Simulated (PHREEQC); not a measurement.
PHREEQC input (ion-association model, wateq4f.dat):

```
SOLUTION 1
  temp 30
  units mol/kgw
  pH 7 charge
  Cl 0.06
  Ni 0.03
END
```

Output (species under 1e-10 mol/kgw left out):

```
Initial solution 1.

-----------------------------Solution composition------------------------------

	Elements           Molality       Moles

	Cl                6.000e-02   6.000e-02
	Ni                3.000e-02   3.000e-02

----------------------------Description of solution----------------------------

                                       pH  =   5.824      Charge balance
                                       pe  =   4.000
                        Activity of water  =   0.999
                 Ionic strength (mol/kgw)  =   8.629e-02
                       Mass of water (kg)  =   1.000e+00
                 Total alkalinity (eq/kg)  =   4.485e-15
                       Temperature (°C)  =  30.00
                  Electrical balance (eq)  =   6.886e-13
 Percent error, 100*(Cat-|An|)/(Cat+|An|)  =   0.00
                               Iterations  =   5
                                  Total H  = 1.110124e+02
                                  Total O  = 5.550622e+01

----------------------------Distribution of species----------------------------

                                               Log       Log       Log    mole V
   Species          Molality    Activity  Molality  Activity     Gamma  cm³/mol

   H+              1.807e-06   1.500e-06    -5.743    -5.824    -0.081      0.00
   OH-             1.249e-08   9.631e-09    -7.903    -8.016    -0.113     (0)
   H2O             5.551e+01   9.985e-01     1.744    -0.001     0.000     18.09
Cl            6.000e-02
   Cl-             5.805e-02   4.489e-02    -1.236    -1.348    -0.112     (0)
   NiCl+           1.558e-03   1.228e-03    -2.807    -2.911    -0.104     (0)
   NiCl2           1.962e-04   2.001e-04    -3.707    -3.699     0.009     (0)
Ni            3.000e-02
   Ni+2            2.824e-02   1.089e-02    -1.549    -1.963    -0.414     (0)
   NiCl+           1.558e-03   1.228e-03    -2.807    -2.911    -0.104     (0)
   NiCl2           1.962e-04   2.001e-04    -3.707    -3.699     0.009     (0)
   NiOH+           1.794e-06   1.413e-06    -5.746    -5.850    -0.104     (0)
   Ni(OH)2         4.727e-10   4.822e-10    -9.325    -9.317     0.009     (0)

------------------------------Saturation indices-------------------------------

  Phase               SI** log IAP   log K(303 K,   1 atm)

  Bunsenite        -2.48      9.68   12.16  NiO
  H2(g)           -19.65    -22.82   -3.17  H2
  H2O(g)           -1.38     -0.00    1.38  H2O
  Ni(OH)2          -1.48      9.68   11.17  Ni(OH)2
  O2(g)           -42.23    -45.16   -2.93  O2

**For a gas, SI = log10(fugacity). Fugacity = pressure * phi / 1 atm.
  For ideal gases, phi = 1.
```

No solid was allowed to form. Complexes and solids missing from the database can't appear. Rows of some solids may be left out of the saturation table. The pe isn't typed and stays at its default of 4, so the indices of metals, sulfur and redox gases mean little.
